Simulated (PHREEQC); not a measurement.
Predominance of Cd at 25 °C: total Cd 0.002 mol/kgw, in an inert sodium salt; pH is set by adding NaOH or an inert acid, and the ionic strength runs from 0.020 to 0.55 mol/kgw over the map. No CO2 enters from the air. The second axis is log10 of total C(4) in mol/kgw; Cd is present as Cd, under 0.21 atm of O2. The run lets Cd(OH)2, Otavite precipitate or redissolve, and no other solid.  Each point names the form that holds most of the Cd.

Equilibrium calculation in PHREEQC: ion-association model, wateq4f.dat.

```
log total C(4) | pH from 1 to 13 in steps of 0.75
    -1 | 11111333333333322
  -1.5 | 11111133333333322
    -2 | 11111133333333322
  -2.5 | 11111133333333222
    -3 | 11111111133322222
  -3.5 | 11111111112222222
    -4 | 11111111112222222
  -4.5 | 11111111112222222
    -5 | 11111111112222222
  -5.5 | 11111111112222222
    -6 | 11111111112222222
  -6.5 | 11111111112222222
    -7 | 11111111112222222
```

Key: 1 = Cd+2, 2 = Cd(OH)2 (solid), 3 = Otavite (solid).

Phases and species missing from the database can't appear, and slow reactions may keep a real system off this map.
